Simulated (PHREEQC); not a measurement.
PHREEQC input (ion-association model, wateq4f.dat):

```
SOLUTION 1
  temp 25
  units mol/kgw
  pH 7 charge
  Cl 0.29
  S(6) 0.131
  Fe(2) 0.026
  Fe(3) 0.07
END
```

Output (species under 1e-08 mol/kgw left out):

```
Initial solution 1.

-----------------------------Solution composition------------------------------

	Elements           Molality       Moles

	Cl                2.900e-01   2.900e-01
	Fe(2)             2.600e-02   2.600e-02
	Fe(3)             7.000e-02   7.000e-02
	S(6)              1.310e-01   1.310e-01

----------------------------Description of solution----------------------------

                                       pH  =   0.812      Charge balance
                                       pe  =   4.000
                        Activity of water  =   0.989
                 Ionic strength (mol/kgw)  =   4.445e-01
                       Mass of water (kg)  =   1.000e+00
                 Total alkalinity (eq/kg)  =  -4.300e-01
                       Temperature (°C)  =  25.00
                  Electrical balance (eq)  =  -6.923e-13
 Percent error, 100*(Cat-|An|)/(Cat+|An|)  =  -0.00
                               Iterations  =  13
                                  Total H  = 1.113026e+02
                                  Total O  = 5.603032e+01

---------------------------------Redox couples---------------------------------

	Redox couple             pe  Eh (volts)

	Fe(2)/Fe(3)         12.0588      0.7133

----------------------------Distribution of species----------------------------

                                               Log       Log       Log    mole V
   Species          Molality    Activity  Molality  Activity     Gamma  cm³/mol

   H+              2.008e-01   1.542e-01    -0.697    -0.812    -0.114      0.00
   H2O             5.551e+01   9.891e-01     1.744    -0.005     0.000     18.07
Cl            2.900e-01
   Cl-             2.696e-01   1.758e-01    -0.569    -0.755    -0.186     (0)
   FeCl+2          1.254e-02   2.812e-03    -1.902    -2.551    -0.649     (0)
   FeCl2+          3.020e-03   2.208e-03    -2.520    -2.656    -0.136     (0)
   FeCl+           1.708e-03   1.176e-03    -2.767    -2.930    -0.162     (0)
   FeCl3           3.503e-05   3.880e-05    -4.456    -4.411     0.044     (0)
Fe(2)         2.600e-02
   Fe+2            1.876e-02   4.846e-03    -1.727    -2.315    -0.588     (0)
   FeHSO4+         3.353e-03   2.452e-03    -2.475    -2.611    -0.136     (0)
   FeSO4           2.183e-03   2.418e-03    -2.661    -2.617     0.044     (0)
   FeCl+           1.708e-03   1.176e-03    -2.767    -2.930    -0.162     (0)
Fe(3)         7.000e-02
   FeSO4+          2.369e-02   1.630e-02    -1.625    -1.788    -0.162     (0)
   FeHSO4+2        2.357e-02   6.734e-03    -1.628    -2.172    -0.544     (0)
   FeCl+2          1.254e-02   2.812e-03    -1.902    -2.551    -0.649     (0)
   Fe+3            5.678e-03   5.298e-04    -2.246    -3.276    -1.030     (0)
   FeCl2+          3.020e-03   2.208e-03    -2.520    -2.656    -0.136     (0)
   Fe(SO4)2-       1.369e-03   1.001e-03    -2.864    -3.000    -0.136     (0)
   FeOH+2          9.781e-05   2.194e-05    -4.010    -4.659    -0.649     (0)
   FeCl3           3.503e-05   3.880e-05    -4.456    -4.411     0.044     (0)
   Fe2(OH)2+4      1.943e-06   1.295e-08    -5.712    -7.888    -2.176     (0)
   Fe(OH)2+        6.668e-08   4.658e-08    -7.176    -7.332    -0.156     (0)
S(6)          1.310e-01
   HSO4-           6.243e-02   4.209e-02    -1.205    -1.376    -0.171     (0)
   FeSO4+          2.369e-02   1.630e-02    -1.625    -1.788    -0.162     (0)
   FeHSO4+2        2.357e-02   6.734e-03    -1.628    -2.172    -0.544     (0)
   SO4-2           1.304e-02   2.806e-03    -1.885    -2.552    -0.667     (0)
   FeHSO4+         3.353e-03   2.452e-03    -2.475    -2.611    -0.136     (0)
   FeSO4           2.183e-03   2.418e-03    -2.661    -2.617     0.044     (0)
   Fe(SO4)2-       1.369e-03   1.001e-03    -2.864    -3.000    -0.136     (0)

------------------------------Saturation indices-------------------------------

  Phase               SI** log IAP   log K(298 K,   1 atm)

  Fe(OH)2.7Cl.3     1.72     -1.32   -3.04  Fe(OH)2.7Cl0.3
  Fe(OH)3(a)       -5.75     -0.85    4.89  Fe(OH)3
  Fe3(OH)8        -22.63     -2.41   20.22  Fe3(OH)8
  Goethite          0.15     -0.85   -1.00  FeOOH
  H2(g)            -9.62    -12.77   -3.15  H2
  H2O(g)           -1.51     -0.00    1.51  H2O
  Hematite          2.31     -1.70   -4.01  Fe2O3
  JarositeH        -5.52    -10.91   -5.39  (H3O)Fe3(SO4)2(OH)6
  Maghemite        -8.08     -1.70    6.39  Fe2O3
  Magnetite        -6.13     -2.39    3.74  Fe3O4
  Melanterite      -2.69     -4.90   -2.21  FeSO4:7H2O
  O2(g)           -63.95    -66.84   -2.89  O2

**For a gas, SI = log10(fugacity). Fugacity = pressure * phi / 1 atm.
  For ideal gases, phi = 1.
```

This is a speciation only: nothing precipitates in the calculation. Examples of supersaturated solids here: Hematite (slow to form), Goethite (slow to form). Others may be too. Complexes and solids missing from the database can't appear. Rows of some solids may be left out of the saturation table. The pe isn't typed and stays at its default of 4, so the indices of metals, sulfur and redox gases mean little.
